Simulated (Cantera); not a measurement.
**Reactions in the system H-N-O-Zr**

Standard-state values (1 bar) from the NASA 1993 polynomials, evaluated with Cantera. Values are per mole of reaction as written; species without (g) are pure solids or liquids, kept so even where they would boil at 1 bar. ZrN: taken at fixed stoichiometry.

2 O₂(g) + 2 ZrN → 2 ZrO₂ + N₂(g)

| T (K) | ΔH° (kJ) | ΔS° (J/K) | ΔG° (kJ) | log10 K |
|---|---|---|---|---|
| 1650 | -1443.0 | -175.1 | -1154.1 | 36.54 |
| 1700 | -1443.3 | -175.2 | -1145.4 | 35.19 |
| 1750 | -1443.6 | -175.4 | -1136.6 | 33.93 |
| 1800 | -1444.0 | -175.6 | -1127.8 | 32.73 |
| 1850 | -1444.4 | -175.9 | -1119.0 | 31.60 |
| 1900 | -1444.9 | -176.1 | -1110.2 | 30.52 |
| 1950 | -1445.4 | -176.4 | -1101.4 | 29.50 |
| 2000 | -1445.9 | -176.7 | -1092.6 | 28.54 |
| 2050 | -1446.5 | -177.0 | -1083.8 | 27.61 |
| 2100 | -1447.2 | -177.3 | -1074.9 | 26.74 |

3 H₂O₂(g) + 5 ZrN → 3 NO₂(g) + 5 Zr + 2 NH₃(g)

| T (K) | ΔH° (kJ) | ΔS° (J/K) | ΔG° (kJ) | log10 K |
|---|---|---|---|---|
| 1650 | 2218.7 | 362.0 | 1621.5 | -51.33 |
| 1700 | 2216.7 | 360.8 | 1603.4 | -49.27 |
| 1750 | 2214.8 | 359.7 | 1585.4 | -47.32 |
| 1800 | 2212.9 | 358.6 | 1567.4 | -45.48 |
| 1850 | 2211.0 | 357.6 | 1549.5 | -43.75 |
| 1900 | 2209.2 | 356.6 | 1531.7 | -42.11 |
| 1950 | 2207.5 | 355.7 | 1513.9 | -40.55 |
| 2000 | 2205.9 | 354.9 | 1496.1 | -39.07 |
| 2050 | 2204.3 | 354.1 | 1478.4 | -37.67 |
| 2100 | 2202.8 | 353.4 | 1460.7 | -36.33 |
